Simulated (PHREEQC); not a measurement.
# Leach liquor (model solution)

Dissolve 0.041 mol/kgw HCl, 0.014 mol/kgw MnSO4 and 0.0011 mol/kgw MgSO4 at 25 °C. Closed to the air; pH follows from the charge balance.

Computed with PHREEQC (ion-association model, wateq4f.dat).

Each row changes one thing in this solution. This is a speciation only: nothing precipitates in the calculation.

```json
[
 {"case": "as made", "pH": "1.55", "ionic strength (mol/kgw)": "0.0763", "Mn+2 (mol/kgw)": "0.0113", "HSO4- (mol/kgw)": "0.00757", "SO4-2 (mol/kgw)": "0.00544", "MnSO4 (mol/kgw)": "0.00189", "SI of Epsomite (MgSO4:7H2O)": "-3.93", "SI of Brucite (Mg(OH)2)": "-17.14"},
 {"case": "temperature from 25 to 90 °C", "pH": "1.61", "ionic strength (mol/kgw)": "0.0699", "Mn+2 (mol/kgw)": "___", "HSO4- (mol/kgw)": "0.0115", "SO4-2 (mol/kgw)": "0.00186", "MnSO4 (mol/kgw)": "0.00155", "SI of Epsomite (MgSO4:7H2O)": "-4.85", "SI of Brucite (Mg(OH)2)": "-13.51"},
 {"case": "diluted 10-fold with water", "pH": "2.46", "ionic strength (mol/kgw)": "0.00904", "Mn+2 (mol/kgw)": "0.00127", "HSO4- (mol/kgw)": "0.000281", "SO4-2 (mol/kgw)": "0.00110", "MnSO4 (mol/kgw)": "0.000116", "SI of Epsomite (MgSO4:7H2O)": "-5.16", "SI of Brucite (Mg(OH)2)": "-16.10"},
 {"case": "diluted 2-fold with water", "pH": "1.82", "ionic strength (mol/kgw)": "0.0401", "Mn+2 (mol/kgw)": "0.00585", "HSO4- (mol/kgw)": "0.00303", "SO4-2 (mol/kgw)": "0.00352", "MnSO4 (mol/kgw)": "0.000906", "SI of Epsomite (MgSO4:7H2O)": "-4.26", "SI of Brucite (Mg(OH)2)": "___"},
 {"case": "HCl left out", "pH": "6.51", "ionic strength (mol/kgw)": "0.0414", "Mn+2 (mol/kgw)": "0.00966", "HSO4- (mol/kgw)": "1.80e-7", "SO4-2 (mol/kgw)": "0.0104", "MnSO4 (mol/kgw)": "0.00434", "SI of Epsomite (MgSO4:7H2O)": "-3.62", "SI of Brucite (Mg(OH)2)": "-7.27"},
 {"case": "MnSO4 from 0.014 to 0.07 mol/kgw", "pH": "1.77", "ionic strength (mol/kgw)": "0.191", "Mn+2 (mol/kgw)": "0.0456", "HSO4- (mol/kgw)": "0.0196", "SO4-2 (mol/kgw)": "0.0290", "MnSO4 (mol/kgw)": "0.0221", "SI of Epsomite (MgSO4:7H2O)": "-3.58", "SI of Brucite (Mg(OH)2)": "-16.95"},
 {"case": "0.00085 mol/kgw KCl added", "pH": "1.55", "ionic strength (mol/kgw)": "0.0772", "Mn+2 (mol/kgw)": "0.0113", "HSO4- (mol/kgw)": "0.00756", "SO4-2 (mol/kgw)": "0.00545", "MnSO4 (mol/kgw)": "0.00188", "SI of Epsomite (MgSO4:7H2O)": "-3.93", "SI of Brucite (Mg(OH)2)": "-17.14"},
 {"case": "MgSO4 from 0.0011 to 0.0055 mol/kgw", "pH": "1.58", "ionic strength (mol/kgw)": "0.0858", "Mn+2 (mol/kgw)": "0.0110", "HSO4- (mol/kgw)": "0.00907", "SO4-2 (mol/kgw)": "___", "MnSO4 (mol/kgw)": "0.00222", "SI of Epsomite (MgSO4:7H2O)": "-3.16", "SI of Brucite (Mg(OH)2)": "-16.43"}
]
```

Problem. What belongs in the gaps?

Solution. 
- temperature from 25 to 90 °C, Mn+2 (mol/kgw): 0.0117
- diluted 2-fold with water, SI of Brucite (Mg(OH)2): -16.83
- MgSO4 from 0.0011 to 0.0055 mol/kgw, SO4-2 (mol/kgw): 0.00705

Complexes and solids missing from the database can't appear. At this temperature some constants are extrapolated from 25 °C, and those without enthalpy data are left unchanged.
